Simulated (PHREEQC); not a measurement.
PHREEQC input (ion-association model, phreeqc.dat):

```
SOLUTION 1
  temp 44
  units mmol/kgw
  pH 2.15
  pe 11.4
  Na 6.6
  K 0.876
  Ca 6.02
  Mg 3.38
  Cl 7.38
  S(6) 23.4
  Mn(2) 0.164
  Zn 0.0316
END
```

Output (species under 1e-12 mol/kgw left out):

```
Initial solution 1.

-----------------------------Solution composition------------------------------

	Elements           Molality       Moles

	Ca                6.020e-03   6.020e-03
	Cl                7.380e-03   7.380e-03
	K                 8.760e-04   8.760e-04
	Mg                3.380e-03   3.380e-03
	Mn(2)             1.640e-04   1.640e-04
	Na                6.600e-03   6.600e-03
	S(6)              2.340e-02   2.340e-02
	Zn                3.160e-05   3.160e-05

----------------------------Description of solution----------------------------

                                       pH  =   2.150
                                       pe  =  11.400
    Specific Conductance (µS/cm,  44°C)  = 8241
                        Density (g/cm³)  =   0.99308
                               Volume (L)  =   1.01003
                        Activity of water  =   0.999
                 Ionic strength (mol/kgw)  =   5.114e-02
                       Mass of water (kg)  =   1.000e+00
                 Total alkalinity (eq/kg)  =  -1.567e-02
                       Temperature (°C)  =  44.00
                  Electrical balance (eq)  =  -1.185e-02
 Percent error, 100*(Cat-|An|)/(Cat+|An|)  = -17.84
                               Iterations  =   6
                                  Total H  = 1.110281e+02
                                  Total O  = 5.559982e+01

----------------------------Distribution of species----------------------------

                                               Log       Log       Log    mole V
   Species          Molality    Activity  Molality  Activity     Gamma  cm³/mol

   H+              8.343e-03   7.079e-03    -2.079    -2.150    -0.071      0.00
   OH-             6.648e-12   5.347e-12   -11.177   -11.272    -0.095     -3.50
   H2O             5.551e+01   9.991e-01     1.744    -0.000     0.000     18.19
Ca            6.020e-03
   Ca+2            3.908e-03   1.790e-03    -2.408    -2.747    -0.339    -17.52
   CaSO4           1.957e-03   1.981e-03    -2.708    -2.703     0.005      8.06
   CaHSO4+         1.543e-04   1.257e-04    -3.812    -3.901    -0.089     (0)
Cl            7.380e-03
   Cl-             7.378e-03   5.956e-03    -2.132    -2.225    -0.093     18.50
   MnCl+           1.385e-06   1.134e-06    -5.859    -5.945    -0.087      0.22
   ZnCl+           3.579e-07   2.896e-07    -6.446    -6.538    -0.092      0.68
   MnCl2           2.913e-09   2.947e-09    -8.536    -8.531     0.005     67.58
   ZnCl2           1.918e-09   1.941e-09    -8.717    -8.712     0.005     72.84
   ZnCl3-          1.784e-11   1.444e-11   -10.749   -10.841    -0.092     18.07
   MnCl3-          5.905e-12   4.835e-12   -11.229   -11.316    -0.087     42.85
K             8.760e-04
   K+              8.334e-04   6.714e-04    -3.079    -3.173    -0.094      9.66
   KSO4-           4.263e-05   3.505e-05    -4.370    -4.455    -0.085     34.56
Mg            3.380e-03
   Mg+2            1.744e-03   8.194e-04    -2.758    -3.087    -0.328    -21.93
   MgSO4           1.636e-03   1.656e-03    -2.786    -2.781     0.005      6.40
   MgOH+           2.534e-12   2.107e-12   -11.596   -11.676    -0.080     (0)
Mn(2)         1.640e-04
   Mn+2            9.979e-05   4.673e-05    -4.001    -4.330    -0.330    -18.63
   MnSO4           6.282e-05   6.357e-05    -4.202    -4.197     0.005     15.94
   MnCl+           1.385e-06   1.134e-06    -5.859    -5.945    -0.087      0.22
   MnCl2           2.913e-09   2.947e-09    -8.536    -8.531     0.005     67.58
   MnCl3-          5.905e-12   4.835e-12   -11.229   -11.316    -0.087     42.85
Na            6.600e-03
   Na+             6.405e-03   5.239e-03    -2.193    -2.281    -0.087     -0.44
   NaSO4-          1.946e-04   1.600e-04    -3.711    -3.796    -0.085     14.61
S(6)          2.340e-02
   SO4-2           1.217e-02   5.441e-03    -1.915    -2.264    -0.350     16.81
   HSO4-           7.170e-03   5.838e-03    -2.144    -2.234    -0.089     41.34
   CaSO4           1.957e-03   1.981e-03    -2.708    -2.703     0.005      8.06
   MgSO4           1.636e-03   1.656e-03    -2.786    -2.781     0.005      6.40
   NaSO4-          1.946e-04   1.600e-04    -3.711    -3.796    -0.085     14.61
   CaHSO4+         1.543e-04   1.257e-04    -3.812    -3.901    -0.089     (0)
   MnSO4           6.282e-05   6.357e-05    -4.202    -4.197     0.005     15.94
   KSO4-           4.263e-05   3.505e-05    -4.370    -4.455    -0.085     34.56
   ZnSO4           1.189e-05   1.203e-05    -4.925    -4.920     0.005     19.33
   Zn(SO4)2-2      1.056e-06   4.637e-07    -5.977    -6.334    -0.357      0.45
Zn            3.160e-05
   Zn+2            1.830e-05   8.220e-06    -4.738    -5.085    -0.347    -25.92
   ZnSO4           1.189e-05   1.203e-05    -4.925    -4.920     0.005     19.33
   Zn(SO4)2-2      1.056e-06   4.637e-07    -5.977    -6.334    -0.357      0.45
   ZnCl+           3.579e-07   2.896e-07    -6.446    -6.538    -0.092      0.68
   ZnCl2           1.918e-09   1.941e-09    -8.717    -8.712     0.005     72.84
   ZnCl3-          1.784e-11   1.444e-11   -10.749   -10.841    -0.092     18.07
   ZnOH+           6.056e-12   4.931e-12   -11.218   -11.307    -0.089     (0)

------------------------------Saturation indices-------------------------------

  Phase               SI** log IAP   log K(317 K,   1 atm)

  Gypsum           -0.41     -5.01   -4.61  CaSO4:2H2O
  H2(g)           -27.20    -30.33   -3.13  H2
  H2O(g)           -1.05     -0.00    1.05  H2O
  Halite           -6.09     -4.51    1.58  NaCl
  Hausmannite     -29.60     27.01   56.61  Mn3O4
  Manganite       -11.82     13.52   25.34  MnOOH
  O2(g)           -22.96    -25.96   -3.00  O2
  Pyrochroite     -15.23     -0.03   15.20  Mn(OH)2
  Pyrolusite      -11.45     27.07   38.52  MnO2:H2O
  Sylvite          -6.39     -5.40    0.99  KCl
  Zn(OH)2(e)      -12.29     -0.79   11.50  Zn(OH)2

**For a gas, SI = log10(fugacity). Fugacity = pressure * phi / 1 atm.
  For ideal gases, phi = 1.
```

This is a speciation only: nothing precipitates in the calculation. Complexes and solids missing from the database can't appear. At this temperature some constants are extrapolated from 25 °C, and those without enthalpy data are left unchanged. Rows of some solids may be left out of the saturation table. Solids whose constants lack an enthalpy keep their 25 °C log K in the table.
